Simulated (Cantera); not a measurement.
## Reactions in the system N-O-V

Source: NASA polynomial tables (part measured, part estimated), evaluated in Cantera. Values are per mole of reaction as written; species without (g) are pure solids or liquids, kept so even where they would boil at 1 bar. VN, VO: taken at fixed stoichiometry.

VO₂(g) + 4 NO(g) ⇌ 3 NO₂(g) + VN

```json
[
 {"T (K)": "1225", "ΔH° (kJ)": "-235.3", "ΔS° (J/K)": "-338.6", "ΔG° (kJ)": "179.4", "log10 K": "-7.65"},
 {"T (K)": "1425", "ΔH° (kJ)": "-230.2", "ΔS° (J/K)": "-334.7", "ΔG° (kJ)": "246.8", "log10 K": "-9.05"},
 {"T (K)": "1625", "ΔH° (kJ)": "-224.6", "ΔS° (J/K)": "-331.0", "ΔG° (kJ)": "313.3", "log10 K": "-10.07"},
 {"T (K)": "1825", "ΔH° (kJ)": "-218.4", "ΔS° (J/K)": "-327.5", "ΔG° (kJ)": "379.2", "log10 K": "-10.85"},
 {"T (K)": "2025", "ΔH° (kJ)": "-211.8", "ΔS° (J/K)": "-324.0", "ΔG° (kJ)": "444.3", "log10 K": "-11.46"}
]
```

3 VO₂(g) ⇌ V₂O₅ + VO

```csv
T (K),ΔH° (kJ),ΔS° (J/K),ΔG° (kJ),log10 K
1225,-1154.3,-463.9,-586.1,24.99
1425,-1137.0,-450.8,-494.6,18.13
1625,-1119.3,-439.2,-405.6,13.04
1825,-1101.2,-428.7,-318.9,9.13
2025,-1082.7,-419.0,-234.1,6.04
```
